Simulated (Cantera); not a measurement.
Standard-state values (1 bar) from the NASA 1993 polynomials, evaluated with Cantera. Values are per mole of reaction as written; species without (g) are pure solids or liquids, kept so even where they would boil at 1 bar.

Question: Between 1150 and 1300 K, where is each reaction favourable under standard conditions?
- 3 B2O2(g) + 3 F2(g) ⇌ 2 B2O3 + 2 BF3(g)
- 2 NO(g) + B2O3 ⇌ 2 BN + 5 O(g)

Answer: 
- 3 B2O2(g) + 3 F2(g) ⇌ 2 B2O3 + 2 BF3(g): ΔG° is -2650 kJ at 1150 K and -2557 kJ at 1300 K; it stays negative (K > 1). ΔH° is -3361 kJ and ΔS° -618 J/K at 1300 K.
- 2 NO(g) + B2O3 ⇌ 2 BN + 5 O(g): ΔG° is 1423 kJ at 1150 K and 1372 kJ at 1300 K; it stays positive (K < 1). ΔH° is 1814 kJ and ΔS° 340 J/K at 1300 K.
